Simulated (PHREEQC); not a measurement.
Part of a PHREEQC output (Pitzer model, pitzer.dat) (species under 1e-09 mol/kgw left out):

```
Initial solution 1.

-----------------------------Solution composition------------------------------

	Elements           Molality       Moles

	Br                3.700e-01   3.700e-01
	C(4)              6.100e-01   6.100e-01
	Cl                6.700e-01   6.700e-01
	K                 1.040e+00   1.040e+00
	Na                6.100e-01   6.100e-01

----------------------------Description of solution----------------------------

                                       pH  =   7.728      Charge balance
                                       pe  =   4.000
    Specific Conductance (µS/cm,  25°C)  = 119254
                        Density (g/cm³)  =   1.08724
                               Volume (L)  =   1.05316
                        Activity of water  =   0.948
                 Ionic strength (mol/kgw)  =   1.661e+00
                       Mass of water (kg)  =   1.000e+00
                 Total alkalinity (eq/kg)  =   6.100e-01
                       Total CO2 (mol/kg)  =   6.100e-01
                       Temperature (°C)  =  25.00
                  Electrical balance (eq)  =   2.035e-09
 Percent error, 100*(Cat-|An|)/(Cat+|An|)  =   0.00
                               Iterations  =  13
                         Gamma iterations  =   4
                      Osmotic coefficient  =   0.89739
                         Density of water  =   0.99704
                                  Total H  = 1.116014e+02
                                  Total O  = 5.732569e+01

----------------------------Distribution of species----------------------------

                                                    MacInnes  MacInnes
                                MacInnes       Log       Log       Log    mole V
   Species          Molality    Activity  Molality  Activity     Gamma  cm³/mol

   OH-             8.228e-07   5.127e-07    -6.085    -6.290    -0.205     -1.11
   H+              2.385e-08   1.871e-08    -7.623    -7.728    -0.105      0.00
   H2O             5.551e+01   9.480e-01     1.744    -0.023     0.000     18.07
Br            3.700e-01
   Br-             3.700e-01   2.167e-01    -0.432    -0.664    -0.232     25.64
C(4)          6.100e-01
   HCO3-           5.889e-01   2.975e-01    -0.230    -0.526    -0.297     28.68
   CO2             1.053e-02   1.289e-02    -1.978    -1.890     0.088     34.43
   CO3-2           1.053e-02   7.280e-04    -1.978    -3.138    -1.160      1.93
Cl            6.700e-01
   Cl-             6.700e-01   3.884e-01    -0.174    -0.411    -0.237     19.19
K             1.040e+00
   K+              1.040e+00   6.184e-01     0.017    -0.209    -0.226     10.17
Na            6.100e-01
   Na+             6.100e-01   3.822e-01    -0.215    -0.418    -0.203      0.01

------------------------------Saturation indices-------------------------------

  Phase               SI** log IAP   log K(298 K,   1 atm)

  CO2(g)           -0.42     -1.89   -1.47  CO2
  H2O(g)           -1.53     -0.02    1.50  H2O
  Halite           -2.41     -0.83    1.58  NaCl
  Kalicinite       -1.13    -11.07   -9.94  KHCO3
  Nahcolite        -0.54    -11.28  -10.74  NaHCO3
  Natron           -3.38     -4.20   -0.82  Na2CO3:10H2O
  Sylvite          -1.52     -0.62    0.90  KCl
  Trona            -3.92    -15.30  -11.38  Na3H(CO3)2:2H2O

**For a gas, SI = log10(fugacity). Fugacity = pressure * phi / 1 atm.
  For ideal gases, phi = 1.
```

Q: What share of the C does its main species hold, and what mean charge does dissolved C carry?

A: HCO3- holds 97 % of the C; over all its species the charge per C is -1.00.

Precipitation was switched off in this run. In brines, pH and single-ion activities rest on the MacInnes convention. Rows of some solids may be left out of the saturation table. The pe isn't typed and stays at its default of 4, so the indices of metals, sulfur and redox gases mean little.
